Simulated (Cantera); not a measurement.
A Cantera script and its output.

```python
import numpy as np
import cantera as ct

gas = ct.Solution("gri30.yaml")
gas.TPX = 975, 60000, {'C2H6': 0.021, 'O2': 0.055, 'N2': 1}
reactor = ct.IdealGasConstPressureReactor(gas, energy="off", clone=False)
net = ct.ReactorNet([reactor])
net.rtol, net.atol = 1e-08, 1e-18
show = ['C2H6', 'O2', 'CH2', 'C2H', 'N2O', 'NO']
times = np.geomspace(6e-06, 10, 11)

steps = ct.SolutionArray(gas, extra=["t"])
rows = []
print(f"{'t/s':>10s}{'T/K':>9s}{'P/Pa':>11s}" + "".join(f"{s:>11s}" for s in show))
for t in times:
    while net.time < t:
        t_next = net.step()
        steps.append(gas.state, t=t_next)
    rows.append([np.interp(t, steps.t, y) for y in (steps.T, steps.P, *steps(*show).X.T)])
    print(f"{t:10.3e}{rows[-1][0]:9.1f}{rows[-1][1]:11.4g}" + "".join(f"{x:11.3e}" for x in rows[-1][2:]))
rate = np.gradient(steps.T, steps.t)
print("integrator steps:", len(steps.t))
if steps.T.max() > steps.T[0] + 200:
    print(f"time of steepest temperature rise: {steps.t[rate.argmax()]:.4e} s")
gas.TPX = 975, 60000, {'C2H6': 0.021, 'O2': 0.055, 'N2': 1}
gas.equilibrate("TP")
print(f"equilibrium (TP): T = {gas.T:.1f} K  " + "  ".join(f"{s} {gas[s].X[0]:.3e}" for s in show))
```

Output:

```
       t/s      T/K       P/Pa       C2H6         O2        CH2        C2H        N2O         NO
 6.000e-06    975.0      6e+04  1.952e-02  5.112e-02  3.126e-23  5.412e-42  4.542e-21  1.314e-29
 2.514e-05    975.0      6e+04  1.952e-02  5.112e-02  6.482e-22  6.644e-39  2.048e-20  4.248e-28
 1.053e-04    975.0      6e+04  1.952e-02  5.112e-02  1.175e-20  6.155e-36  1.746e-19  1.275e-26
 4.413e-04    975.0      6e+04  1.952e-02  5.112e-02  1.717e-19  3.254e-33  7.622e-18  2.851e-25
 1.849e-03    975.0      6e+04  1.952e-02  5.112e-02  1.372e-18  9.977e-31  4.536e-16  4.326e-24
 7.746e-03    975.0      6e+04  1.952e-02  5.112e-02  3.171e-18  1.116e-28  1.780e-14  4.093e-23
 3.245e-02    975.0      6e+04  1.952e-02  5.111e-02  5.636e-18  8.044e-27  4.079e-13  3.750e-22
 1.360e-01    975.0      6e+04  1.951e-02  5.111e-02  2.710e-17  1.913e-24  6.526e-12  1.185e-20
 5.697e-01    975.0      6e+04  1.946e-02  5.109e-02  1.367e-16  3.244e-21  8.148e-11  3.112e-19
 2.387e+00    975.0      6e+04  1.696e-02  4.979e-02  1.428e-14  1.662e-16  1.163e-09  3.335e-17
 1.000e+01    975.0      6e+04  1.806e-06  2.327e-04  1.401e-12  3.476e-16  5.296e-09  5.321e-11
integrator steps: 2147
equilibrium (TP): T = 975.0 K  C2H6 5.752e-17  O2 6.600e-21  CH2 4.345e-23  C2H 9.765e-30  N2O 3.157e-19  NO 4.509e-15
```

Detailed kinetics in Cantera: GRI-Mech 3.0 (53 species, 325 reactions). Below about 1000 K GRI-Mech 3.0 lacks low-temperature oxidation paths. The temperature is held fixed by assumption; the heat of reaction is taken as removed at once.
